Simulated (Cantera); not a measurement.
**Stirred combustor or abatement burner**

A perfectly stirred reactor is fed with C2H6 : O2 : N2 = 1 : 3.65 : 13.7 (molar parts), at 4.00 bar; it is adiabatic with a 450 K inlet, and is followed from long to short residence time, starting on the burning branch (τ in s: 0.052, 0.023, 0.01, 0.0044, 0.0019, 0.00083, 0.00036, 0.00016, 7e-05, 3e-05, 1.3e-05).

Computed with Cantera and GRI-Mech 3.0 (53 species, 325 reactions).

```csv
τ (s),T (K),x C2H6,x O2,x C2H4,x N2O,x NO
0.052,2339,1.09e-7,0.0108,2.84e-7,4.16e-7,0.00223
0.023,2335,2.44e-7,0.0113,6.28e-7,4.34e-7,0.00164
0.010,2325,5.52e-7,0.0121,1.39e-6,4.56e-7,0.00114
0.0044,2307,1.22e-6,0.0133,2.95e-6,4.82e-7,0.000775
0.0019,2277,2.71e-6,0.0150,5.96e-6,5.03e-7,0.000525
0.00083,2237,5.82e-6,0.0171,1.10e-5,5.06e-7,0.000357
0.00036,2187,1.24e-5,0.0197,1.89e-5,4.91e-7,0.000243
0.00016,2129,2.58e-5,0.0227,3.07e-5,4.64e-7,0.000166
7.0e-5,2060,5.76e-5,0.0269,5.25e-5,4.27e-7,0.000108
3.0e-5,1962,0.000161,0.0346,0.000121,3.65e-7,5.79e-5
1.3e-5,450,0.0545,0.199,<1e-12,<1e-12,<1e-12
```
x: mole fraction; the columns are a selection and need not sum to one.
